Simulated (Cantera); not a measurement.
A freely propagating, adiabatic, planar premixed flame of CH4 : O2 : N2 = 1 : 2 : 7.52 (molar parts), equivalence ratio 1.0, unburnt at 375 K and 2.30 bar; mixture-averaged transport, grid criteria slope 0.08 and curve 0.16, no radiation.

Detailed kinetics in Cantera: GRI-Mech 3.0 (53 species, 325 reactions). Burning velocities carry a grid error of a few per cent, more on coarse grids.

Q: Predict: laminar burning velocity; thermal thickness; peak x(CH2CO); peak x(CO); peak x(CH3); peak x(H2O2).

A: 
| Quantity | Result |
|---|---|
| laminar burning velocity | 40.7 cm/s |
| thermal thickness | 0.225 mm |
| peak x(CH2CO) | 0.000141 |
| peak x(CO) | 0.0429 |
| peak x(CH3) | 0.00186 |
| peak x(H2O2) | 3.70e-5 |
